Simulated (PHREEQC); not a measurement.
Consider water at 75 °C with 0.0072 mol Cu(NO3)2 and 3.4e-05 mol FeCl3 per kg of water. Closed to the air; pH follows from the charge balance.

All values are PHREEQC results (ion-association model, phreeqc.dat), not measurements.

### Question
Give the saturation index SI = log(IAP/K) of Goethite (FeOOH), Hematite (Fe2O3), before anything precipitates. Which could form?

### Answer
Goethite +5.91; Hematite +14.03. Supersaturated: Goethite, Hematite. (pH 4.09.)

Constants without temperature data keep their 25 °C values here.
